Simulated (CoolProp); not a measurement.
The fluid at 293.15 K and 0.072 MPa is throttled through a valve to 0.00833 MPa with no heat exchange. The same conditions are run with several fluids, on thermodynamics alone (safety and materials aside).

The numbers come from the reference Helmholtz-energy equation of state of each fluid (R11: Jacobsen 1992; R245fa: Akasaka 2015; R410A: Lemmon 2003; carbonyl sulfide: Lemmon 2006; R1234ze(Z): Akasaka 2019) in CoolProp. Blends and air are pseudo-pure fits.

### Question
Rank R11, R245fa, R410A, carbonyl sulfide, R1234ze(Z) by temperature change (K), highest first.

### Answer
carbonyl sulfide (-1.3), R410A (-1.4), R245fa (-2.0), R1234ze(Z) (-2.7), R11 (-2.8)

| fluid | final density (kg/m³) |
|---|---|
| R11 | 0.475 |
| R245fa | 0.463 |
| R410A | 0.250 |
| carbonyl sulfide | 0.206 |
| R1234ze(Z) | 0.395 |
